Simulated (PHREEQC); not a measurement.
PHREEQC input (ion-association model, wateq4f.dat):

```
SOLUTION 1
  temp 60
  units mol/kgw
  pH 7 charge
  S(6) 0.14
  Mn(2) 0.14
  Cl 0.0358
  Cu(2) 0.0094
  Na 0.017
END
```

Output (species under 1e-10 mol/kgw left out):

```
Initial solution 1.

-----------------------------Solution composition------------------------------

	Elements           Molality       Moles

	Cl                3.580e-02   3.580e-02
	Cu(2)             9.400e-03   9.400e-03
	Mn(2)             1.400e-01   1.400e-01
	Na                1.700e-02   1.700e-02
	S(6)              1.400e-01   1.400e-01

----------------------------Description of solution----------------------------

                                       pH  =   4.901      Charge balance
                                       pe  =   4.000
                        Activity of water  =   0.996
                 Ionic strength (mol/kgw)  =   2.817e-01
                       Mass of water (kg)  =   1.000e+00
                 Total alkalinity (eq/kg)  =   1.574e-16
                       Temperature (°C)  =  60.00
                  Electrical balance (eq)  =   1.846e-15
 Percent error, 100*(Cat-|An|)/(Cat+|An|)  =   0.00
                               Iterations  =   9
                                  Total H  = 1.110126e+02
                                  Total O  = 5.606629e+01

----------------------------Distribution of species----------------------------

                                               Log       Log       Log    mole V
   Species          Molality    Activity  Molality  Activity     Gamma  cm³/mol

   H+              1.623e-05   1.256e-05    -4.790    -4.901    -0.112      0.00
   OH-             1.111e-08   7.360e-09    -7.954    -8.133    -0.179     (0)
   H2O             5.551e+01   9.956e-01     1.744    -0.002     0.000     18.32
Cl            3.580e-02
   Cl-             3.302e-02   2.210e-02    -1.481    -1.656    -0.174     (0)
   MnCl+           2.226e-03   1.563e-03    -2.653    -2.806    -0.153     (0)
   CuCl+           5.119e-04   3.465e-04    -3.291    -3.460    -0.169     (0)
   MnCl2           1.413e-05   1.508e-05    -4.850    -4.822     0.028     (0)
   CuCl2           5.407e-06   5.770e-06    -5.267    -5.239     0.028     (0)
   MnCl3-          1.306e-07   9.175e-08    -6.884    -7.037    -0.153     (0)
   CuCl3-          1.164e-09   7.880e-10    -8.934    -9.103    -0.169     (0)
Cu(2)         9.400e-03
   Cu+2            4.576e-03   1.257e-03    -2.340    -2.901    -0.561     (0)
   CuSO4           4.232e-03   4.516e-03    -2.373    -2.345     0.028     (0)
   CuCl+           5.119e-04   3.465e-04    -3.291    -3.460    -0.169     (0)
   Cu2(OH)2+2      3.641e-05   9.743e-06    -4.439    -5.011    -0.573     (0)
   CuCl2           5.407e-06   5.770e-06    -5.267    -5.239     0.028     (0)
   CuOH+           1.472e-06   9.966e-07    -5.832    -6.001    -0.169     (0)
   Cu(OH)2         1.547e-07   1.651e-07    -6.810    -6.782     0.028     (0)
   CuCl3-          1.164e-09   7.880e-10    -8.934    -9.103    -0.169     (0)
Mn(2)         1.400e-01
   MnSO4           7.455e-02   7.954e-02    -1.128    -1.099     0.028     (0)
   Mn+2            6.321e-02   1.736e-02    -1.199    -1.760    -0.561     (0)
   MnCl+           2.226e-03   1.563e-03    -2.653    -2.806    -0.153     (0)
   MnCl2           1.413e-05   1.508e-05    -4.850    -4.822     0.028     (0)
   MnOH+           6.474e-07   4.547e-07    -6.189    -6.342    -0.153     (0)
   MnCl3-          1.306e-07   9.175e-08    -6.884    -7.037    -0.153     (0)
Na            1.700e-02
   Na+             1.565e-02   1.112e-02    -1.806    -1.954    -0.148     (0)
   NaSO4-          1.354e-03   9.635e-04    -2.868    -3.016    -0.148     (0)
S(6)          1.400e-01
   MnSO4           7.455e-02   7.954e-02    -1.128    -1.099     0.028     (0)
   SO4-2           5.981e-02   1.417e-02    -1.223    -1.849    -0.625     (0)
   CuSO4           4.232e-03   4.516e-03    -2.373    -2.345     0.028     (0)
   NaSO4-          1.354e-03   9.635e-04    -2.868    -3.016    -0.148     (0)
   HSO4-           5.904e-05   4.074e-05    -4.229    -4.390    -0.161     (0)

------------------------------Saturation indices-------------------------------

  Phase               SI** log IAP   log K(333 K,   1 atm)

  Antlerite         0.76      9.05    8.29  Cu3(OH)4SO4
  Atacamite         1.34      7.24    5.90  Cu2(OH)3Cl
  Birnessite      -17.76     25.84   43.60  MnO2
  Brochantite       0.60     15.94   15.34  Cu4(OH)6SO4
  Chalcanthite     -2.23     -4.76   -2.53  CuSO4:5H2O
  Cu(OH)2          -0.57      6.90    7.47  Cu(OH)2
  CuOCuSO4         -6.64      2.15    8.79  CuO:CuSO4
  CuSO4            -6.36     -4.75    1.61  CuSO4
  H2(g)           -17.80    -21.09   -3.29  H2
  H2O(g)           -0.70     -0.00    0.70  H2O
  Halite           -5.26     -3.61    1.65  NaCl
  Hausmannite     -11.36     41.92   53.28  Mn3O4
  Langite           2.20     15.94   13.74  Cu4(OH)6SO4:H2O
  Manganite        -8.40     16.94   25.34  MnOOH
  Melanothallite   -8.99     -6.21    2.78  CuCl2
  Mirabilite       -6.12     -5.78    0.35  Na2SO4:10H2O
  MnCl2:4H2O       -9.13     -5.08    4.05  MnCl2:4H2O
  MnSO4            -5.09     -3.61    1.48  MnSO4
  Nsutite         -16.72     25.84   42.56  MnO2
  O2(g)           -37.04    -40.10   -3.06  O2
  Pyrochroite      -7.16      8.04   15.20  Mn(OH)2
  Pyrolusite      -10.53     25.84   36.37  MnO2
  Tenorite          0.45      6.90    6.45  CuO
  Thenardite       -5.53     -5.76   -0.22  Na2SO4

**For a gas, SI = log10(fugacity). Fugacity = pressure * phi / 1 atm.
  For ideal gases, phi = 1.
```

This is a speciation only: nothing precipitates in the calculation. Examples of supersaturated solids here: Atacamite, Tenorite (slow to form). Others may be too. At this temperature some constants are extrapolated from 25 °C, and those without enthalpy data are left unchanged. Rows of some solids may be left out of the saturation table. The pe isn't typed and stays at its default of 4, so the indices of metals, sulfur and redox gases mean little. Solids whose constants lack an enthalpy keep their 25 °C log K in the table.
